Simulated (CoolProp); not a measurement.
A simple Rankine cycle with acetone: condensing at 293.15 K, boiler at 0.249 MPa, turbine inlet 360.2 K, turbine efficiency 0.85, pump efficiency 0.7, no recuperator. Each further row changes one setting.

Model: reference Helmholtz-energy equation of state, Lemmon 2006, in CoolProp. It is a short technical equation, of lower accuracy than the large ones.

```json
[
 {"case": "as stated", "thermal efficiency (%)": "13.8", "net work (kJ/kg)": "84.6", "heat in (kJ/kg)": "616", "turbine exit temperature (K)": "293.1", "volume ratio over the turbine": "8.66"},
 {"case": "turbine inlet 380.2 K", "thermal efficiency (%)": "14.0", "net work (kJ/kg)": "90.7", "heat in (kJ/kg)": "650", "turbine exit temperature (K)": "307.8", "volume ratio over the turbine": "8.61"},
 {"case": "condensing temperature 285.15 K", "thermal efficiency (%)": "15.3", "net work (kJ/kg)": "96.8", "heat in (kJ/kg)": "633", "turbine exit temperature (K)": "285.2", "volume ratio over the turbine": "12.2"},
 {"case": "boiler pressure 0.174 MPa", "thermal efficiency (%)": "11.9", "net work (kJ/kg)": "73.9", "heat in (kJ/kg)": "622", "turbine exit temperature (K)": "299.7", "volume ratio over the turbine": "6.12"},
 {"case": "turbine efficiency 0.75", "thermal efficiency (%)": "12.1", "net work (kJ/kg)": "74.6", "heat in (kJ/kg)": "616", "turbine exit temperature (K)": "294.4", "volume ratio over the turbine": "8.84"}
]
```

The expansion ends wet for: as stated; condensing temperature 285.15 K.
